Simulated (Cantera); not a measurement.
What does this Cantera script print?

```python
import numpy as np
import cantera as ct

gas_names = """
    C CCL CCL2 CCL3 CCL4 CH CHCL CHCL3 CH2 CH2CL2 CH3 CH3CL CH4 C2 C2CL2 C2CL4 C2CL6 C2H C2HCL
    C2H2,acetylene C2H2,vinylidene C2H3,vinyl C2H4 C2H5 C2H6 C3 C3H3,propargyl C3H4,allene C3H4,propyne
    C3H4,cyclo- C3H5,allyl C3H6,propylene C3H6,cyclo- C3H7,n-propyl C3H7,i-propyl C3H8 C4 C4H2
    C4H4,1,3-cyclo- C4H6,butadiene C4H6,2-butyne C4H6,cyclo- C4H8,1-butene C4H8,cis2-buten
    C4H8,tr2-butene C4H8,isobutene C4H8,cyclo- C4H9,n-butyl C4H9,i-butyl C4H9,s-butyl C4H9,t-butyl
    C4H10,isobutane C4H10,n-butane C5 C5H6,1,3cyclo- C5H8,cyclo- C5H10,1-pentene C5H10,cyclo-
    C5H11,pentyl C5H11,t-pentyl C5H12,n-pentane C5H12,i-pentane CH3C(CH3)2CH3 C6H2 C6H5,phenyl C6H6
    C6H10,cyclo- C6H12,1-hexene C6H12,cyclo- C6H13,n-hexyl C7H7,benzyl C7H8 C7H14,1-heptene
    C7H15,n-heptyl C7H16,n-heptane C8H8,styrene C8H10,ethylbenz C8H16,1-octene C8H17,n-octyl
    C8H18,isooctane C8H18,n-octane C9H19,n-nonyl C10H8,naphthale C10H21,n-decyl C12H9,o-bipheny
    C12H10,bipheny CL CL2 H HCL H2 Si SiC SiC2 SiC4H12 SiCL SiCL2 SiCL3 SiCL4 SiH SiHCL3 SiH2 SiH2CL2
    SiH3 SiH3CL SiH4 Si2 Si2C Si3
""".split()
cond_names = """
    C(gr) C6H6(L) C7H8(L) C8H18(L),n-octa Si(cr) Si(L) SiC(b)
""".split()


def load(file, names, dense=False):
    # The tables refer to 1 bar. Condensed volumes are neglected.
    table = {s.name: s for s in ct.Species.list_from_file(file)}
    out = []
    for n in names:
        d = dict(table[n].input_data)
        d["thermo"] = dict(d["thermo"], **{"reference-pressure": 1e5})
        if dense:
            d["equation-of-state"] = {"model": "constant-volume", "density": "1e6 g/cm^3"}
        out.append(ct.Species.from_dict(d))
    return out


gas = ct.Solution(thermo="ideal-gas", species=load("nasa_gas.yaml", gas_names))
cond = {s.name: ct.Solution(thermo="fixed-stoichiometry", species=[s], name=s.name)
        for s in load("nasa_condensed.yaml", cond_names, dense=True)}
atoms = {
    'CH3SiCl3': {'C': 1, 'H': 3, 'Si': 1, 'CL': 3},
    'CH4': {'C': 1, 'H': 4},
    'H2': {'H': 2},
    'C2H4': {'C': 2, 'H': 4},
}
top_T = {'C(gr)': 4500, 'SiC(b)': 3050}  # K; cautious upper limits of use, not melting points


def equilibrate(T, P, feed):
    n = {}
    for name, mol in feed.items():
        for a, k in atoms[name].items():
            n[a] = n.get(a, 0.0) + k * mol
    gas.TPX = T, P, n
    mass = sum(n.values()) * gas.mean_molecular_weight
    gas.equilibrate("TP")
    valid = [c for c in cond.values() if c.min_temp <= T <= top_T.get(c.name, c.max_temp)]
    mix = ct.Mixture([(gas, mass / gas.mean_molecular_weight)] + [(c, 0.0) for c in valid])
    mix.T, mix.P = T, P
    mix.equilibrate("TP", solver="vcs", rtol=1e-11, max_steps=5000)
    return mix


results = []
feed = {'CH3SiCl3': 1, 'CH4': 0.22, 'H2': 95, 'C2H4': 1.3}  # mol
T = 1000  # K
P = 240  # Pa
mix = equilibrate(T, P, feed)
results.append((T, P, feed, dict(zip(mix.species_names, mix.species_moles))))
x = sorted(zip(gas.X, gas.species_names), reverse=True)
print(f"T = {T:g} K  P = {P:g} Pa  gas = {mix.phase_moles(0):.4g} mol")
print("   x: " + "  ".join(f"{s} {v:.3e}" for v, s in x if v > 1e-05))
print("   condensed (mol): " + ("  ".join(f"{mix.phase(i).name} {mix.phase_moles(i):.4g}"
      for i in range(1, mix.n_phases) if mix.phase_moles(i) > 1e-12) or "none"))
```

Output:

```
T = 1000 K  P = 240 Pa  gas = 101 mol
   x: H2 9.701e-01  HCL 2.968e-02  CH4 2.157e-04
   condensed (mol): C(gr) 2.799  SiC(b) 0.9995
```

Cantera equilibrium calculation (NASA polynomials, part measured and part estimated; ideal gas, pure solids and liquids). The feed counts by its element totals alone.
